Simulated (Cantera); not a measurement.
Cantera run:

```python
import numpy as np
import cantera as ct

gas_names = """
    N2O VO2 O3
""".split()
cond_names = """
    VN(s) VO(s) VO(L) V(cr) V(L)
""".split()


def load(file, names, dense=False):
    # The tables refer to 1 bar. Condensed volumes are neglected.
    table = {s.name: s for s in ct.Species.list_from_file(file)}
    out = []
    for n in names:
        d = dict(table[n].input_data)
        d["thermo"] = dict(d["thermo"], **{"reference-pressure": 1e5})
        if dense:
            d["equation-of-state"] = {"model": "constant-volume", "density": "1e6 g/cm^3"}
        out.append(ct.Species.from_dict(d))
    return out


species = {s.name: s for s in load("nasa_gas.yaml", gas_names) + load("nasa_condensed.yaml", cond_names)}
# Each term lists the table entries of one substance; the one whose range holds T is used.
reactions = {
    '2 VN + VO = 3 V + N2O(g)':
        [(-2, ['VN(s)']), (-1, ['VO(s)', 'VO(L)']), (3, ['V(cr)', 'V(L)']), (1, ['N2O'])],
    '6 VO2(g) + 3 N2O(g) = 5 O3(g) + 6 VN':
        [(-6, ['VO2']), (-3, ['N2O']), (5, ['O3']), (6, ['VN(s)'])],
}


def pick(names, T):
    return next(species[n] for n in names if species[n].thermo.min_temp <= T <= species[n].thermo.max_temp)


results = []
for label, terms in reactions.items():
    print(label)
    print("     T/K   dH/kJ  dS/(J/K)   dG/kJ   log10 K")
    for T in [823, 923, 1023, 1123, 1223, 1323, 1423, 1523, 1623, 1723, 1823]:
        used = [(nu, pick(names, T)) for nu, names in terms]
        dH = sum(nu * s.thermo.h(T) for nu, s in used) / 1e6
        dS = sum(nu * s.thermo.s(T) for nu, s in used) / 1e3
        dG = dH - T * dS / 1e3
        logK = -dG * 1e6 / (ct.gas_constant * T * np.log(10))
        results.append((label, T, dH, dS, dG, logK, [s.name for _, s in used]))
        print(f"{T:8g} {dH:8.1f} {dS:8.1f} {dG:8.1f} {logK:8.2f}")
```

Result:

```
2 VN + VO = 3 V + N2O(g)
     T/K   dH/kJ  dS/(J/K)   dG/kJ   log10 K
     823    938.5    176.5    793.2   -50.34
     923    936.4    174.1    775.7   -43.90
    1023    934.2    171.8    758.4   -38.72
    1123    931.9    169.7    741.3   -34.48
    1223    929.6    167.7    724.5   -30.94
    1323    927.3    165.9    707.8   -27.94
    1423    924.9    164.2    691.3   -25.37
    1523    922.6    162.6    675.0   -23.15
    1623    920.3    161.2    658.8   -21.20
    1723    918.1    159.8    642.7   -19.48
    1823    915.9    158.6    626.8   -17.96
6 VO2(g) + 3 N2O(g) = 5 O3(g) + 6 VN
     T/K   dH/kJ  dS/(J/K)   dG/kJ   log10 K
     823    597.5   -758.7   1221.9   -77.55
     923    607.0   -747.9   1297.2   -73.41
    1023    617.0   -737.6   1371.5   -70.03
    1123    627.2   -728.0   1444.8   -67.20
    1223    637.7   -719.1   1517.1   -64.80
    1323    648.6   -710.5   1588.6   -62.72
    1423    660.3   -702.0   1659.2   -60.91
    1523    673.0   -693.4   1729.0   -59.30
    1623    686.7   -684.7   1797.9   -57.86
    1723    701.7   -675.7   1865.9   -56.57
    1823    718.0   -666.5   1933.1   -55.39
```

Standard-state values (1 bar) from the NASA 1993 polynomials, evaluated with Cantera. VN, VO: taken at fixed stoichiometry. Condensed species are held in their standard states even where they would react or evaporate.
